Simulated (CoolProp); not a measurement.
A single-stage vapour-compression cycle with the fluid: evaporating at 273.15 K (dew point), condensing at 321.15 K (bubble point), superheat 2 K, subcooling 5 K, compressor efficiency 0.8, no pressure losses. The same conditions are run with several fluids, on thermodynamics alone (safety and materials aside).

Model: reference Helmholtz-energy equation of state of each fluid (CF3OCH3 (HFE-143m): Akasaka 2012; R152A: Outcalt 1996; R507A: Lemmon 2003; 1-butene: Lemmon 2005; vinyl chloride: Thol 2022; R124: de Vries 1995), in CoolProp. Blends and air are pseudo-pure fits.

### Question
Rank CF3OCH3 (HFE-143m), R152A, R507A, 1-butene, vinyl chloride, R124 by cooling COP, highest first.

### Answer
vinyl chloride (3.96), 1-butene (3.86), R152A (3.80), R124 (3.71), CF3OCH3 (HFE-143m) (3.63), R507A (3.21)

| fluid | pressure ratio | discharge temperature (K) | refrigerating effect (kJ/kg) | volumetric capacity (kJ/m³) |
|---|---|---|---|---|
| CF3OCH3 (HFE-143m) | 4.17 | 330.1 | 137 | 1690 |
| R152A | 4.24 | 346.3 | 232 | 1920 |
| R507A | 3.62 | 333.1 | 99.4 | 3160 |
| 1-butene | 4.39 | 332.1 | 290 | 963 |
| vinyl chloride | 4.29 | 361.6 | 280 | 1380 |
| R124 | 4.52 | 327.2 | 113 | 1170 |
